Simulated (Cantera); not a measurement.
## Equilibrium for silicon carbide growth: SiH2Cl2 + C2H2 + H2

A closed system holds: 1 mol SiH2Cl2, 0.99 mol C2H2, a varied amount of H2, equilibrated at 2.48 Torr.

Method: chemical equilibrium by Gibbs-energy minimisation in Cantera with the NASA 1993 tables (ideal gas, pure condensed phases). Candidate condensed phases: C, C6H6, C7H8, C8H18, Si, SiC; 109 gas species. The tables' values for SiCl3 are old estimates. The numbers say what is thermodynamically allowed, not how fast it happens.

Problem. Map the stable condensed phases over T = 1973, 2023, 2073, 2123, 2173, 2223, 2273, 2323, 2373, 2423, 2473 K and n(H2) in mol = 84, 230, 380, 520, 670, 820, 960, 1100, 1300, 1400, 1500.

Solution. 
```
T in K \ n(H2) in mol
           84  230  380  520  670  820  960 1100 1300 1400 1500
   2473     A    B    B    B    B    B    B    B    B    B    B
   2423     A    B    B    B    B    B    B    B    B    B    B
   2373     A    B    B    B    B    B    B    B    B    B    B
   2323     A    B    B    B    B    B    B    B    B    B    B
   2273     A    A    B    B    B    B    B    B    B    B    B
   2223     A    A    B    B    B    B    B    B    B    B    B
   2173     C    A    A    B    B    B    B    B    B    B    B
   2123     C    A    A    A    B    B    B    B    B    B    B
   2073     C    C    C    A    A    B    B    B    B    B    B
   2023     C    C    C    C    C    C    A    B    B    B    B
   1973     C    C    C    C    C    C    C    C    D    D    D
```
A: C; B: gas only; C: C + SiC; D: SiC.
